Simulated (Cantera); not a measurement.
Cantera run:

```python
import numpy as np
import cantera as ct

gas_names = """
    O2 CL2
""".split()
cond_names = """
    Ca(b) CaCL2(s) CaO(s)
""".split()


# ... load() reads the species with a 1 bar reference pressure and builds the phases ...
species = {s.name: s for s in load("nasa_gas.yaml", gas_names) + load("nasa_condensed.yaml", cond_names)}
T = 1000
g = {n: (s.thermo.h(T) - T * s.thermo.s(T)) / (ct.gas_constant * T * np.log(10)) for n, s in species.items()}
valid = cond_names  # the entries whose range holds T


def stable(la, lb):
    # potentials (over RT ln 10) of the two non-metals from log10 p(O2) and log10 p(CL2) in bar
    mu = {}
    mu["O"] = (g["O2"] + la) / 2
    mu["Cl"] = (g["CL2"] + lb) / 2
    cost = {}
    for n in valid:
        c = species[n].composition
        cost[n] = (g[n] - sum(c.get(e, 0) * m for e, m in mu.items())) / c["Ca"]
    return min(cost, key=cost.get)


results = []
for lb in [0, -2.2, -4.5, -6.7, -8.9, -11.2, -13.4, -15.6, -17.8, -20.1, -22.3, -24.5, -26.8, -29]:
    row = [stable(la, lb) for la in [-25, -23.6, -22.1, -20.7, -19.2, -17.8, -16.3, -14.9, -13.4, -12, -10.6, -9.1, -7.7, -6.2, -4.8, -3.3, -1.9, -0.4, 1]]
    results.append(row)
    print(f"{lb:6.1f}  " + " ".join(f"{valid.index(n):x}" for n in row))
print("key: " + ", ".join(f"{i:x} {n}" for i, n in enumerate(valid)))
```

It prints:

```
   0.0  1 1 1 1 1 1 1 1 1 1 1 1 1 1 1 1 1 1 1
  -2.2  1 1 1 1 1 1 1 1 1 1 1 1 1 1 1 1 1 1 1
  -4.5  1 1 1 1 1 1 1 1 1 1 1 1 1 1 1 1 1 1 1
  -6.7  1 1 1 1 1 1 1 1 1 1 1 1 1 1 1 1 1 2 2
  -8.9  1 1 1 1 1 1 1 1 1 1 1 1 1 2 2 2 2 2 2
 -11.2  1 1 1 1 1 1 1 1 1 1 2 2 2 2 2 2 2 2 2
 -13.4  1 1 1 1 1 1 1 2 2 2 2 2 2 2 2 2 2 2 2
 -15.6  1 1 1 1 2 2 2 2 2 2 2 2 2 2 2 2 2 2 2
 -17.8  1 2 2 2 2 2 2 2 2 2 2 2 2 2 2 2 2 2 2
 -20.1  2 2 2 2 2 2 2 2 2 2 2 2 2 2 2 2 2 2 2
 -22.3  2 2 2 2 2 2 2 2 2 2 2 2 2 2 2 2 2 2 2
 -24.5  2 2 2 2 2 2 2 2 2 2 2 2 2 2 2 2 2 2 2
 -26.8  2 2 2 2 2 2 2 2 2 2 2 2 2 2 2 2 2 2 2
 -29.0  2 2 2 2 2 2 2 2 2 2 2 2 2 2 2 2 2 2 2
key: 0 Ca(b), 1 CaCL2(s), 2 CaO(s)
```

Standard-state values (1 bar) from the NASA 1993 polynomials, evaluated with Cantera. Not in the tables: oxide halides.
